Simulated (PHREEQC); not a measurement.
PHREEQC input (ion-association model, phreeqc.dat):

```
SOLUTION_MASTER_SPECIES
  Tma  Tma+  0  Tma  74.145  # tetramethylammonium, taken as a free cation
SOLUTION_SPECIES
  Tma+ = Tma+
    -log_k 0
    -gamma 4.0 0
SOLUTION 1
  temp 20
  units mmol/kgw
  pH 7 charge
  Na 19.06
  Si 0.03
  Cl 0.39
  Tma 0.39
END
```

Output (species under 1e-08 mol/kgw left out):

```
Initial solution 1.

-----------------------------Solution composition------------------------------

	Elements           Molality       Moles

	Cl                3.900e-04   3.900e-04
	Na                1.906e-02   1.906e-02
	Si                3.000e-05   3.000e-05
	Tma               3.900e-04   3.900e-04

----------------------------Description of solution----------------------------

                                       pH  =  12.383      Charge balance
                                       pe  =   4.000
    Specific Conductance (µS/cm,  20°C)  = 3841
                        Density (g/cm³)  =   0.99911
                               Volume (L)  =   1.00170
                        Activity of water  =   0.999
                 Ionic strength (mol/kgw)  =   1.945e-02
                       Mass of water (kg)  =   1.000e+00
                 Total alkalinity (eq/kg)  =   1.906e-02
                       Temperature (°C)  =  20.00
                  Electrical balance (eq)  =  -8.511e-18
 Percent error, 100*(Cat-|An|)/(Cat+|An|)  =  -0.00
                               Iterations  =  10
                                  Total H  = 1.110315e+02
                                  Total O  = 5.552536e+01

----------------------------Distribution of species----------------------------

                                               Log       Log       Log    mole V
   Species          Molality    Activity  Molality  Activity     Gamma  cm³/mol

   OH-             1.903e-02   1.654e-02    -1.721    -1.781    -0.061     -4.21
   H2O             5.551e+01   9.993e-01     1.744    -0.000     0.000     18.05
Cl            3.900e-04
   Cl-             3.900e-04   3.395e-04    -3.409    -3.469    -0.060     18.00
Na            1.906e-02
   Na+             1.906e-02   1.668e-02    -1.720    -1.778    -0.058     -1.61
Si            3.000e-05
   H3SiO4-         2.552e-05   2.225e-05    -4.593    -4.653    -0.060     27.93
   H2SiO4-2        4.405e-06   2.616e-06    -5.356    -5.582    -0.226     (0)
   H4SiO4          7.435e-08   7.469e-08    -7.129    -7.127     0.002     52.53
Tma           3.900e-04
   Tma+            3.900e-04   3.400e-04    -3.409    -3.469    -0.060     (0)

------------------------------Saturation indices-------------------------------

  Phase               SI** log IAP   log K(293 K,   1 atm)

  Chalcedony       -3.52     -7.13   -3.61  SiO2
  H2(g)           -32.81    -35.89   -3.09  H2
  H2O(g)           -1.63     -0.00    1.63  H2O
  Halite           -6.81     -5.25    1.57  NaCl
  O2(g)           -19.38    -22.23   -2.85  O2
  Quartz           -3.07     -7.13   -4.06  SiO2
  SiO2(a)          -4.37     -7.13   -2.75  SiO2

**For a gas, SI = log10(fugacity). Fugacity = pressure * phi / 1 atm.
  For ideal gases, phi = 1.
```

This is a speciation only: nothing precipitates in the calculation. (CH3)4N+ isn't in the database: it is added as a free cation with an ion size of 4 Å. Rows of some solids may be left out of the saturation table. The pe isn't typed and stays at its default of 4, so the indices of metals, sulfur and redox gases mean little.
